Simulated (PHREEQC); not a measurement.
A solution holds 0.12 mol KHCO3, 0.00059 mol Na2HPO4 and 0.68 mol NaCl per kg of water, at 25 °C. Closed to the air; pH follows from the charge balance.

Model: ion-association model, wateq4f.dat, run in PHREEQC.

Each row changes one thing in this solution. Precipitation was switched off in this run.

```json
[
 {"case": "as made", "pH": "7.68", "ionic strength (mol/kgw)": "0.786", "HCO3- (mol/kgw)": "0.0999", "NaHCO3 (mol/kgw)": "0.0147", "CO2 (mol/kgw)": "0.00268", "NaCO3- (mol/kgw)": "0.00197", "SI of Nahcolite (NaHCO3)": "-0.96", "SI of Natron (Na2CO3:10H2O)": "-3.29"},
 {"case": "NaCl left out", "pH": "8.12", "ionic strength (mol/kgw)": "0.123", "HCO3- (mol/kgw)": "0.117", "NaHCO3 (mol/kgw)": "4.30e-5", "CO2 (mol/kgw)": "0.00152", "NaCO3- (mol/kgw)": "1.16e-5", "SI of Nahcolite (NaHCO3)": "-3.56", "SI of Natron (Na2CO3:10H2O)": "-8.09"},
 {"case": "NaCl from 0.68 to 0.068 mol/kgw", "pH": "___", "ionic strength (mol/kgw)": "0.188", "HCO3- (mol/kgw)": "0.114", "NaHCO3 (mol/kgw)": "0.00228", "CO2 (mol/kgw)": "0.00179", "NaCO3- (mol/kgw)": "0.000511", "SI of Nahcolite (NaHCO3)": "___", "SI of Natron (Na2CO3:10H2O)": "-4.71"},
 {"case": "Na2HPO4 from 0.00059 to 0.000885 mol/kgw", "pH": "7.68", "ionic strength (mol/kgw)": "0.786", "HCO3- (mol/kgw)": "0.0999", "NaHCO3 (mol/kgw)": "0.0147", "CO2 (mol/kgw)": "0.00267", "NaCO3- (mol/kgw)": "0.00197", "SI of Nahcolite (NaHCO3)": "-0.96", "SI of Natron (Na2CO3:10H2O)": "-3.29"},
 {"case": "0.014 mol/kgw Na2SeO3 added", "pH": "8.15", "ionic strength (mol/kgw)": "0.818", "HCO3- (mol/kgw)": "0.0966", "NaHCO3 (mol/kgw)": "___", "CO2 (mol/kgw)": "0.000879", "NaCO3- (mol/kgw)": "0.00576", "SI of Nahcolite (NaHCO3)": "-0.96", "SI of Natron (Na2CO3:10H2O)": "-2.81"},
 {"case": "0.0098 mol/kgw HBr added", "pH": "7.07", "ionic strength (mol/kgw)": "0.787", "HCO3- (mol/kgw)": "0.0950", "NaHCO3 (mol/kgw)": "0.0140", "CO2 (mol/kgw)": "0.0103", "NaCO3- (mol/kgw)": "___", "SI of Nahcolite (NaHCO3)": "-0.98", "SI of Natron (Na2CO3:10H2O)": "-3.91"}
]
```

Task: Fill in the missing entries.

Result: 
- NaCl from 0.68 to 0.068 mol/kgw, pH: 8.02
- NaCl from 0.68 to 0.068 mol/kgw, SI of Nahcolite (NaHCO3): -1.82
- 0.014 mol/kgw Na2SeO3 added, NaHCO3 (mol/kgw): 0.0146
- 0.0098 mol/kgw HBr added, NaCO3- (mol/kgw): 0.000464

The ionic strength passes 0.7 mol/kgw, the rough limit of the ion-association models, in as made; Na2HPO4 from 0.00059 to 0.000885 mol/kgw; 0.014 mol/kgw Na2SeO3 added; 0.0098 mol/kgw HBr added. H3PO4, which wateq4f.dat lacks, is added to it with the constant of phreeqc.dat.
